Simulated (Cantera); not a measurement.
## Reactions in the system Cl-O-Ti

Standard-state values (1 bar) from the NASA 1993 polynomials, evaluated with Cantera. Values are per mole of reaction as written; species without (g) are pure solids or liquids, kept so even where they would boil at 1 bar.

5 TiO₂ + 3 TiCl₂ = 2 TiCl₃ + 2 Ti₃O₅

```json
[
 {"T (K)": "300", "ΔH° (kJ)": "-91.6", "ΔS° (J/K)": "24.8", "ΔG° (kJ)": "-99.1", "log10 K": "17.25"},
 {"T (K)": "500", "ΔH° (kJ)": "-60.7", "ΔS° (J/K)": "95.2", "ΔG° (kJ)": "-108.3", "log10 K": "11.32"},
 {"T (K)": "550", "ΔH° (kJ)": "-60.6", "ΔS° (J/K)": "95.4", "ΔG° (kJ)": "-113.1", "log10 K": "10.74"},
 {"T (K)": "600", "ΔH° (kJ)": "-60.7", "ΔS° (J/K)": "95.2", "ΔG° (kJ)": "-117.9", "log10 K": "10.26"},
 {"T (K)": "650", "ΔH° (kJ)": "-60.9", "ΔS° (J/K)": "95.0", "ΔG° (kJ)": "-122.6", "log10 K": "9.85"},
 {"T (K)": "700", "ΔH° (kJ)": "-61.1", "ΔS° (J/K)": "94.6", "ΔG° (kJ)": "-127.4", "log10 K": "9.50"},
 {"T (K)": "750", "ΔH° (kJ)": "-61.4", "ΔS° (J/K)": "94.3", "ΔG° (kJ)": "-132.1", "log10 K": "9.20"}
]
```
